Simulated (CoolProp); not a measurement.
The fluid at 314.13 K and 0.469 MPa flows at 1.9 m/s in a round tube of 20 mm bore and 1.5 µm roughness, fully developed (64/Re and Nu = 3.66 if laminar; Colebrook and Gnielinski if turbulent). The same conditions are run with several fluids, on thermodynamics alone (safety and materials aside).

Values from CoolProp's reference Helmholtz-energy equation of state of each fluid (R1234ze(E): Thol 2016; oxygen: Schmidt 1985; dry air: Lemmon 2000; propane: Lemmon 2009; C3F8 (R218): Lemmon 2006). Blends and air are pseudo-pure fits.

| fluid | Reynolds number | Darcy friction factor | pressure drop (Pa/m) | heat-transfer coefficient (W/(m² K)) | mass flow (kg/h) |
|---|---|---|---|---|---|
| R1234ze(E) | 65900 | 0.0200 | 40.9 | 110 | 48.8 |
| oxygen | 10200 | 0.0309 | 16.0 | 41.8 | 12.4 |
| dry air | 10300 | 0.0308 | 14.5 | 41.5 | 11.2 |
| propane | 37500 | 0.0225 | 17.2 | 90.4 | 18.2 |
| C3F8 (R218) | 108000 | 0.0181 | 60.5 | 147 | 79.5 |

Above 300 K oxygen's equation is extrapolated.

Transport values come from each fluid's own correlations; those of R1234ze(E), C3F8 (R218) are estimates that may be off by 10 % or more.
